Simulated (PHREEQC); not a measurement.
## Hard or scaling water

Consider water at 25 °C with 0.0029 mol/kgw CaSO4, 0.00012 mol/kgw Na2SO4 and 3.3e-05 mol/kgw MgSO4. Closed to the air; pH follows from the charge balance.

Computed with PHREEQC (ion-association model, wateq4f.dat).

Question: Give the saturation index SI = log(IAP/K) of Gypsum (CaSO4:2H2O), Epsomite (MgSO4:7H2O), before anything precipitates. Which could form?

Answer: Gypsum -0.99; Epsomite -5.39. All of them are undersaturated.
